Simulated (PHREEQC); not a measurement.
Part of a PHREEQC output (ion-association model, wateq4f.dat) (species under 1e-09 mol/kgw left out):

```
Initial solution 1.

-----------------------------Solution composition------------------------------

	Elements           Molality       Moles

	Cl                3.700e-05   3.700e-05
	N(-3)             5.800e-04   5.800e-04
	Na                5.837e-03   5.837e-03
	Se(4)             2.900e-03   2.900e-03

----------------------------Description of solution----------------------------

                                       pH  =  10.696      Charge balance
                                       pe  =   4.000
                        Activity of water  =   1.000
                 Ionic strength (mol/kgw)  =   8.811e-03
                       Mass of water (kg)  =   1.000e+00
                 Total alkalinity (eq/kg)  =   5.800e-04
                       Temperature (°C)  =   5.00
                  Electrical balance (eq)  =   7.416e-16
 Percent error, 100*(Cat-|An|)/(Cat+|An|)  =   0.00
                               Iterations  =   8
                                  Total H  = 1.110144e+02
                                  Total O  = 5.551502e+01

----------------------------Distribution of species----------------------------

                                               Log       Log       Log    mole V
   Species          Molality    Activity  Molality  Activity     Gamma  cm³/mol

   OH-             1.012e-04   9.192e-05    -3.995    -4.037    -0.042     (0)
   H2O             5.551e+01   9.998e-01     1.744    -0.000     0.000     18.02
Cl            3.700e-05
   Cl-             3.700e-05   3.361e-05    -4.432    -4.474    -0.042     (0)
N(-3)         5.800e-04
   NH3             4.926e-04   4.926e-04    -3.307    -3.307     0.000     (0)
   NH4+            8.739e-05   7.950e-05    -4.059    -4.100    -0.041     (0)
Na            5.837e-03
   Na+             5.837e-03   5.315e-03    -2.234    -2.274    -0.041     (0)
Se(4)         2.900e-03
   SeO3-2          2.886e-03   1.977e-03    -2.540    -2.704    -0.164     (0)
   HSeO3-          1.384e-05   1.259e-05    -4.859    -4.900    -0.041     (0)

------------------------------Saturation indices-------------------------------

  Phase               SI** log IAP   log K(278 K,   1 atm)

  H2(g)           -29.39    -32.45   -3.06  H2
  H2O(g)           -2.06     -0.00    2.06  H2O
  Halite           -8.28     -6.75    1.53  NaCl
  NH3(g)           -5.51     -3.31    2.20  NH3
  O2(g)           -31.69    -34.40   -2.71  O2
  SeO2            -15.72    -24.10   -8.38  SeO2

**For a gas, SI = log10(fugacity). Fugacity = pressure * phi / 1 atm.
  For ideal gases, phi = 1.
```

Q: What share of the N does its main species hold, and what mean charge does dissolved N carry?

A: NH3 holds 85 % of the N; over all its species the charge per N is 0.15.

Precipitation was switched off in this run. Away from 25 °C the constants follow the database's enthalpies or fits; those with neither stay at their 25 °C values. Rows of some solids may be left out of the saturation table. The pe isn't typed and stays at its default of 4, so the indices of metals, sulfur and redox gases mean little. Solids whose constants lack an enthalpy keep their 25 °C log K in the table.
